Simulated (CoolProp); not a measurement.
A single-stage vapour-compression cycle with the fluid: evaporating at 219.15 K (dew point), condensing at 243.15 K (bubble point), superheat 5 K, subcooling 5 K, compressor efficiency 0.9, no pressure losses. The same conditions are run with several fluids, on thermodynamics alone (safety and materials aside).

Model: reference Helmholtz-energy equation of state of each fluid (C3F8 (R218): Lemmon 2006; R143a: Lemmon and Jacobsen 2000; nitrous oxide: Lemmon 2006; R124: de Vries 1995; R410A: Lemmon 2003; R1123: Akasaka 2020), in CoolProp. Blends and air are pseudo-pure fits.

```csv
fluid,cooling COP,pressure ratio,discharge temperature (K),refrigerating effect (kJ/kg),volumetric capacity (kJ/m³)
C3F8 (R218),7.64,3.15,245.0,96.3,432
R143a,[?],2.96,261.0,210,714
nitrous oxide,7.28,2.38,280.0,302,4270
R124,[?],[?],258.8,168,143
R410A,[?],3.06,272.6,253,904
R1123,[?],2.76,263.6,199,1330
```

Task: Some entries are withheld; supply them.

Result: 
- R143a, cooling COP: 7.69
- R124, cooling COP: 7.79
- R124, pressure ratio: 3.85
- R410A, cooling COP: 7.56
- R1123, cooling COP: 7.61
